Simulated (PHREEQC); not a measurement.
Polishing slurry liquid: speciation

A solution holds 7.5 mmol/kgw NH3, 0.046 mmol/kgw H4SiO4 and 0.0013 mmol/kgw CO2, at 25 °C. Closed to the air; pH follows from the charge balance.

Computed with PHREEQC (ion-association model, phreeqc.dat).

Problem. Give the saturation index SI = log(IAP/K) of Quartz (SiO2), SiO2(a) (SiO2), Chalcedony (SiO2), before anything precipitates. Which could form?

Solution. Quartz -1.14; SiO2(a) -2.41; Chalcedony -1.57. All of them are undersaturated. (pH 10.52.)

A positive SI says that a solid can form, not how fast.
